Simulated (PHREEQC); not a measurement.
A made-up water analysis in mg/kgw, 25 °C, pH 1.94, pe 9.2: Na 1100; K 2.18; Ca 84.1; Mg 299; Cl 585; S(6) as SO4 3920; Cd 2.66; Li 1.17; Si as SiO2 36.9; Al 9.44; Ba 2.75.

Na is adjusted to close the charge balance.
Valence states are taken as typed.

Model: ion-association model, phreeqc.dat, run in PHREEQC.

```yaml
ionic_strength: 0.102 mol/kgw
specific_conductance: 10300 µS/cm
density: 1.002 g/cm³
total_alkalinity: -25.4 meq/kg
```

| species | molality | activity | log γ |
|---|---|---|---|
| Na+ | 0.0410 | 0.0321 | -0.106 |
| SO4-2 | 0.0215 | 0.00793 | -0.432 |
| Cl- | 0.0165 | 0.0126 | -0.116 |
| H+ | 0.0139 | 0.0115 | -0.084 |
| HSO4- | 0.0114 | 0.00885 | -0.108 |
| Mg+2 | 0.00709 | 0.00287 | -0.393 |
| MgSO4 | 0.00521 | 0.00533 | 0.010 |
| NaSO4- | 0.00162 | 0.00128 | -0.104 |
| Ca+2 | 0.00132 | 0.000513 | -0.411 |
| CaSO4 | 0.000706 | 0.000723 | 0.010 |

Precipitation was switched off in this run. The solution is supersaturated, for example in Barite, Quartz (slow to form), so a real one may precipitate; this is no full list. Complexes and solids missing from the database can't appear.
